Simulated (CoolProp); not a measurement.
A single-stage vapour-compression cycle with the fluid: evaporating at 251.15 K (dew point), condensing at 281.15 K (bubble point), superheat 2 K, subcooling 2 K, compressor efficiency 0.8, no pressure losses. The same conditions are run with several fluids, on thermodynamics alone (safety and materials aside).

The numbers come from the reference Helmholtz-energy equation of state of each fluid (R507A: Lemmon 2003; R1123: Akasaka 2020; c-C4F8 (RC318): Platzer 1990; propane: Lemmon 2009; fluoroethane (R161): Wu 2012; R1234ze(E): Thol 2016) in CoolProp. The equations of Platzer and Polt are older, rougher fits. Blends and air are pseudo-pure fits.

```tsv
fluid	cooling COP	pressure ratio	discharge temperature (K)	refrigerating effect (kJ/kg)	volumetric capacity (kJ/m³)
R507A	5.77	2.74	___	144	2170
R1123	___	___	297.4	___	3660
c-C4F8 (RC318)	5.79	3.52	281.1	94.8	458
propane	5.97	2.64	295.4	338	1720
fluoroethane (R161)	6.01	2.86	308.4	___	___
R1234ze(E)	___	3.25	289.9	___	810
```

Q: What belongs in the gaps?

A: 
- R507A, discharge temperature (K): 292.0
- R1123, cooling COP: 5.67
- R1123, pressure ratio: 2.54
- R1123, refrigerating effect (kJ/kg): 155
- fluoroethane (R161), refrigerating effect (kJ/kg): 351
- fluoroethane (R161), volumetric capacity (kJ/m³): 1670
- R1234ze(E), cooling COP: 5.99
- R1234ze(E), refrigerating effect (kJ/kg): 162

The compression ends wet for: c-C4F8 (RC318).
